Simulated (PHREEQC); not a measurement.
0.051 mol of Quartz (SiO2) reacts with 1 kg of water at 25 °C by the database's rate law, with 3.4 m² per mol, salt factor 1. O2 is buffered at 0.21 atm. CO2 is held at log p = -2.5 (atm). Precipitation was switched off in this run.

Equilibrium calculation in PHREEQC: ion-association model, phreeqc.dat.

```
time (s)    pH  dissolved Si (mol/kgw)  SI of Quartz
--------  ----  ----------------------  ------------
5000      5.16                1.76e-11         -6.77
7920      5.16                2.79e-11         -6.57
12600     5.16                4.44e-11         -6.37
19900     5.16                7.01e-11         -6.17
31500     5.16                1.11e-10         -5.97
50000     5.16                1.76e-10         -5.77
79200     5.16                2.79e-10         -5.57
126000    5.16                4.44e-10         -5.37
199000    5.16                7.01e-10         -5.17
315000    5.16                 1.11e-9         -4.97
500000    5.16                 1.76e-9         -4.77
792000    5.16                 2.79e-9         -4.57
1260000   5.16                 4.44e-9         -4.37
1990000   5.16                 7.01e-9         -4.17
3150000   5.16                 1.11e-8         -3.97
5000000   5.16                 1.76e-8         -3.77
```
